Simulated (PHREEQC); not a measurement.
NaOH is added in steps, without added water, to 1 kg of water holding 1.3 mmol/kgw HBr, 0.037 mmol/kgw FeCl3 and 47 mmol/kgw MgCl2, at 25 °C. Oxygen alone is held at its pressure in air (log pO2 = -0.68). No CO2 enters from the air. Solids allowed: Brucite, Fe(OH)3(a), Halite. Others were left out.

Base run: PHREEQC, ion-association model, wateq4f.dat. Each further column changes one thing. The table gives Mg+2 (mol/kgw).

| NaOH added (mol) | base | MgCl2 from 0.047 to 0.0094 mol/kgw | FeCl3 from 3.7e-05 to 3.33e-05 mol/kgw | no solid may form |
|---|---|---|---|---|
| 0 | 0.0470 | 0.00940 | 0.0470 | 0.0470 |
| 0.015 | 0.0401 | 0.00262 | 0.0401 | 0.0359 |
| 0.03 | 0.0327 | 1.87e-7 | 0.0326 | 0.0251 |
| 0.045 | 0.0252 | 3.40e-8 | 0.0252 | 0.0170 |
| 0.055 | 0.0202 | 1.87e-8 | 0.0202 | 0.0132 |
| 0.07 | 0.0127 | 1.01e-8 | 0.0127 | 0.00944 |
| 0.085 | 0.00522 | 6.51e-9 | 0.00521 | 0.00723 |
| 0.1 | 1.40e-6 | 4.62e-9 | 1.39e-6 | 0.00584 |

 In at least one series the solution becomes supersaturated in solids that the run did not let form, among them Brucite, Fe(OH)3(a).
